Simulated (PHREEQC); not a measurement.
PHREEQC input (ion-association model, phreeqc.dat):

```
SOLUTION 1
  temp 26
  units mol/kgw
  pH 7 charge
  N(5) 0.0098
  Pb 0.0049
  Cl 8e-05
  Cu(2) 4e-05
  S(6) 0.00164
  Na 0.0028
END
```

Output (species under 1e-08 mol/kgw left out):

```
Initial solution 1.

-----------------------------Solution composition------------------------------

	Elements           Molality       Moles

	Cl                8.000e-05   8.000e-05
	Cu(2)             4.000e-05   4.000e-05
	N(5)              9.800e-03   9.800e-03
	Na                2.800e-03   2.800e-03
	Pb                4.900e-03   4.900e-03
	S(6)              1.640e-03   1.640e-03

----------------------------Description of solution----------------------------

                                       pH  =   3.389      Charge balance
                                       pe  =   4.000
    Specific Conductance (µS/cm,  26°C)  = 1517
                        Density (g/cm³)  =   0.99839
                               Volume (L)  =   1.00346
                        Activity of water  =   1.000
                 Ionic strength (mol/kgw)  =   1.616e-02
                       Mass of water (kg)  =   1.000e+00
                 Total alkalinity (eq/kg)  =  -4.800e-04
                       Temperature (°C)  =  26.00
                  Electrical balance (eq)  =   2.784e-16
 Percent error, 100*(Cat-|An|)/(Cat+|An|)  =   0.00
                               Iterations  =   8
                                  Total H  = 1.110129e+02
                                  Total O  = 5.554218e+01

----------------------------Distribution of species----------------------------

                                               Log       Log       Log    mole V
   Species          Molality    Activity  Molality  Activity     Gamma  cm³/mol

   H+              4.551e-04   4.083e-04    -3.342    -3.389    -0.047      0.00
   H2O             5.551e+01   9.997e-01     1.744    -0.000     0.000     18.07
Cl            8.000e-05
   Cl-             7.308e-05   6.422e-05    -4.136    -4.192    -0.056     18.19
   PbCl+           6.911e-06   6.086e-06    -5.160    -5.216    -0.055      8.06
Cu(2)         4.000e-05
   Cu+2            3.742e-05   2.319e-05    -4.427    -4.635    -0.208    -26.34
   CuSO4           2.578e-06   2.588e-06    -5.589    -5.587     0.002     13.21
N(5)          9.800e-03
   NO3-            9.476e-03   8.297e-03    -2.023    -2.081    -0.058     29.67
   PbNO3+          3.236e-04   2.850e-04    -3.490    -3.545    -0.055     (0)
Na            2.800e-03
   Na+             2.792e-03   2.465e-03    -2.554    -2.608    -0.054     -1.29
   NaSO4-          7.625e-06   6.749e-06    -5.118    -5.171    -0.053     14.54
Pb            4.900e-03
   Pb+2            3.860e-03   2.322e-03    -2.413    -2.634    -0.221    -15.26
   PbSO4           7.063e-04   7.090e-04    -3.151    -3.149     0.002     (0)
   PbNO3+          3.236e-04   2.850e-04    -3.490    -3.545    -0.055     (0)
   PbCl+           6.911e-06   6.086e-06    -5.160    -5.216    -0.055      8.06
   Pb(SO4)2-2      3.357e-06   2.020e-06    -5.474    -5.695    -0.221     (0)
   PbOH+           1.259e-07   1.109e-07    -6.900    -6.955    -0.055     (0)
   Pb2OH+3         1.808e-08   5.765e-09    -7.743    -8.239    -0.496     (0)
S(6)          1.640e-03
   SO4-2           8.918e-04   5.428e-04    -3.050    -3.265    -0.216     15.00
   PbSO4           7.063e-04   7.090e-04    -3.151    -3.149     0.002     (0)
   HSO4-           2.501e-05   2.202e-05    -4.602    -4.657    -0.055     40.43
   NaSO4-          7.625e-06   6.749e-06    -5.118    -5.171    -0.053     14.54
   Pb(SO4)2-2      3.357e-06   2.020e-06    -5.474    -5.695    -0.221     (0)
   CuSO4           2.578e-06   2.588e-06    -5.589    -5.587     0.002     13.21

------------------------------Saturation indices-------------------------------

  Phase               SI** log IAP   log K(299 K,   1 atm)

  Anglesite         1.89     -5.90   -7.78  PbSO4
  H2(g)           -14.83    -17.93   -3.10  H2
  H2O(g)           -1.48     -0.00    1.48  H2O
  Halite           -8.37     -6.80    1.57  NaCl
  O2(g)           -53.29    -56.19   -2.90  O2
  Pb(OH)2          -3.97      4.14    8.12  Pb(OH)2

**For a gas, SI = log10(fugacity). Fugacity = pressure * phi / 1 atm.
  For ideal gases, phi = 1.
```

Precipitation was switched off in this run. Saturation is exceeded, for instance for Anglesite; the values hold only as long as no solid forms. Complexes and solids missing from the database can't appear. Rows of some solids may be left out of the saturation table. The pe isn't typed and stays at its default of 4, so the indices of metals, sulfur and redox gases mean little.
